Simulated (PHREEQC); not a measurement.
PHREEQC input (ion-association model, phreeqc.dat):

```
SOLUTION 1
  temp 20
  units mmol/kgw
  pH 2.83
  pe 9.2
  Na 26.7
  K 1.31
  Ca 20.7
  Mg 2.52
  Cl 27.2
  S(6) 24.7
  Br 0.0219
  Al 1.13
  Zn 0.0187
END
```

Output:

```
Initial solution 1.

-----------------------------Solution composition------------------------------

	Elements           Molality       Moles

	Al                1.130e-03   1.130e-03
	Br                2.190e-05   2.190e-05
	Ca                2.070e-02   2.070e-02
	Cl                2.720e-02   2.720e-02
	K                 1.310e-03   1.310e-03
	Mg                2.520e-03   2.520e-03
	Na                2.670e-02   2.670e-02
	S(6)              2.470e-02   2.470e-02
	Zn                1.870e-05   1.870e-05

----------------------------Description of solution----------------------------

                                       pH  =   2.830
                                       pe  =   9.200
    Specific Conductance (µS/cm,  20°C)  = 5856
                        Density (g/cm³)  =   1.00263
                               Volume (L)  =   1.00229
                        Activity of water  =   0.998
                 Ionic strength (mol/kgw)  =   9.382e-02
                       Mass of water (kg)  =   1.000e+00
                 Total alkalinity (eq/kg)  =  -2.809e-03
                       Temperature (°C)  =  20.00
                  Electrical balance (eq)  =   4.065e-03
 Percent error, 100*(Cat-|An|)/(Cat+|An|)  =   3.30
                               Iterations  =   8
                                  Total H  = 1.110152e+02
                                  Total O  = 5.560502e+01

----------------------------Distribution of species----------------------------

                                               Log       Log       Log    mole V
   Species          Molality    Activity  Molality  Activity     Gamma  cm³/mol

   H+              1.784e-03   1.479e-03    -2.749    -2.830    -0.081      0.00
   OH-             6.016e-12   4.621e-12   -11.221   -11.335    -0.115     -3.98
   H2O             5.551e+01   9.983e-01     1.744    -0.001     0.000     18.05
Al            1.130e-03
   AlSO4+          7.926e-04   6.199e-04    -3.101    -3.208    -0.107     (0)
   Al+3            1.942e-04   3.596e-05    -3.712    -4.444    -0.732    -40.84
   Al(SO4)2-       1.425e-04   1.115e-04    -3.846    -3.953    -0.107     (0)
   AlOH+2          4.378e-07   1.735e-07    -6.359    -6.761    -0.402    -26.97
   AlHSO4+2        2.041e-07   7.804e-08    -6.690    -7.108    -0.417     (0)
   Al(OH)2+        7.380e-10   5.856e-10    -9.132    -9.232    -0.100     (0)
   Al(OH)3         3.895e-14   3.980e-14   -13.409   -13.400     0.009     (0)
   Al(OH)4-        6.092e-17   4.765e-17   -16.215   -16.322    -0.107     (0)
Br            2.190e-05
   Br-             2.190e-05   1.665e-05    -4.660    -4.779    -0.119     24.55
   ZnBr+           2.541e-11   1.998e-11   -10.595   -10.699    -0.104     (0)
   ZnBr2           1.296e-16   1.324e-16   -15.887   -15.878     0.009     (0)
Ca            2.070e-02
   Ca+2            1.483e-02   5.945e-03    -1.829    -2.226    -0.397    -17.55
   CaSO4           5.799e-03   5.925e-03    -2.237    -2.227     0.009      7.30
   CaHSO4+         6.839e-05   5.378e-05    -4.165    -4.269    -0.104     (0)
   CaOH+           8.468e-13   6.659e-13   -12.072   -12.177    -0.104     (0)
Cl            2.720e-02
   Cl-             2.720e-02   2.102e-02    -1.565    -1.677    -0.112     18.15
   ZnCl+           2.661e-07   2.063e-07    -6.575    -6.686    -0.111    -19.33
   ZnCl2           4.353e-09   4.448e-09    -8.361    -8.352     0.009    112.53
   ZnCl3-          1.312e-10   1.018e-10    -9.882    -9.992    -0.111     15.99
   ZnCl4-2         2.662e-12   1.030e-12   -11.575   -11.987    -0.413    145.70
   ZnOHCl          2.098e-12   2.143e-12   -11.678   -11.669     0.009     (0)
H(0)          1.270e-27
   H2              6.348e-28   6.486e-28   -27.197   -27.188     0.009     28.61
K             1.310e-03
   K+              1.264e-03   9.739e-04    -2.898    -3.011    -0.113      9.06
   KSO4-           4.596e-05   3.647e-05    -4.338    -4.438    -0.100     34.21
Mg            2.520e-03
   Mg+2            1.694e-03   7.052e-04    -2.771    -3.152    -0.380    -20.99
   MgSO4           8.264e-04   8.445e-04    -3.083    -3.073     0.009      5.63
   MgOH+           1.355e-12   1.092e-12   -11.868   -11.962    -0.094     (0)
Na            2.670e-02
   Na+             2.597e-02   2.052e-02    -1.586    -1.688    -0.102     -1.38
   NaSO4-          7.309e-04   5.800e-04    -3.136    -3.237    -0.100     16.31
   NaOH            9.280e-24   9.483e-24   -23.032   -23.023     0.009     (0)
O(0)          4.417e-40
   O2              2.208e-40   2.256e-40   -39.656   -39.647     0.009     29.98
S(6)          2.470e-02
   SO4-2           1.519e-02   5.823e-03    -1.819    -2.235    -0.416     14.79
   CaSO4           5.799e-03   5.925e-03    -2.237    -2.227     0.009      7.30
   HSO4-           9.569e-04   7.525e-04    -3.019    -3.123    -0.104     40.15
   MgSO4           8.264e-04   8.445e-04    -3.083    -3.073     0.009      5.63
   AlSO4+          7.926e-04   6.199e-04    -3.101    -3.208    -0.107     (0)
   NaSO4-          7.309e-04   5.800e-04    -3.136    -3.237    -0.100     16.31
   Al(SO4)2-       1.425e-04   1.115e-04    -3.846    -3.953    -0.107     (0)
   CaHSO4+         6.839e-05   5.378e-05    -4.165    -4.269    -0.104     (0)
   KSO4-           4.596e-05   3.647e-05    -4.338    -4.438    -0.100     34.21
   ZnSO4           5.861e-06   5.989e-06    -5.232    -5.223     0.009     22.58
   Zn(SO4)2-2      7.708e-07   2.948e-07    -6.113    -6.530    -0.417    -15.87
   AlHSO4+2        2.041e-07   7.804e-08    -6.690    -7.108    -0.417     (0)
Zn            1.870e-05
   Zn+2            1.180e-05   4.563e-06    -4.928    -5.341    -0.413    -24.38
   ZnSO4           5.861e-06   5.989e-06    -5.232    -5.223     0.009     22.58
   Zn(SO4)2-2      7.708e-07   2.948e-07    -6.113    -6.530    -0.417    -15.87
   ZnCl+           2.661e-07   2.063e-07    -6.575    -6.686    -0.111    -19.33
   ZnCl2           4.353e-09   4.448e-09    -8.361    -8.352     0.009    112.53
   ZnCl3-          1.312e-10   1.018e-10    -9.882    -9.992    -0.111     15.99
   ZnBr+           2.541e-11   1.998e-11   -10.595   -10.699    -0.104     (0)
   ZnOH+           2.920e-12   2.296e-12   -11.535   -11.639    -0.104     (0)
   ZnCl4-2         2.662e-12   1.030e-12   -11.575   -11.987    -0.413    145.70
   ZnOHCl          2.098e-12   2.143e-12   -11.678   -11.669     0.009     (0)
   ZnBr2           1.296e-16   1.324e-16   -15.887   -15.878     0.009     (0)
   Zn(OH)2         2.561e-17   2.617e-17   -16.592   -16.582     0.009     (0)
   Zn(OH)3-        7.102e-26   5.585e-26   -25.149   -25.253    -0.104     (0)
   Zn(OH)4-2       1.562e-35   5.975e-36   -34.806   -35.224    -0.417     (0)

------------------------------Saturation indices-------------------------------

  Phase               SI** log IAP   log K(293 K,   1 atm)

  Al(OH)3(a)       -7.09      4.04   11.13  Al(OH)3
  Alunite          -3.07     -3.84   -0.77  KAl3(SO4)2(OH)6
  Gibbsite         -4.35      4.04    8.40  Al(OH)3
  Gypsum            0.12     -4.46   -4.58  CaSO4:2H2O
  H2(g)           -24.10    -27.19   -3.09  H2
  H2O(g)           -1.63     -0.00    1.63  H2O
  Halite           -4.93     -3.37    1.57  NaCl
  O2(g)           -36.79    -39.65   -2.85  O2
  Sylvite          -5.56     -4.69    0.87  KCl
  Zn(OH)2(e)      -11.18      0.32   11.50  Zn(OH)2

**For a gas, SI = log10(fugacity). Fugacity = pressure * phi / 1 atm.
  For ideal gases, phi = 1.
```

No solid was allowed to form. The solution is supersaturated, for example in Gypsum, so a real one may precipitate; this is no full list. Species that the database lacks are ignored. Rows of some solids may be left out of the saturation table.
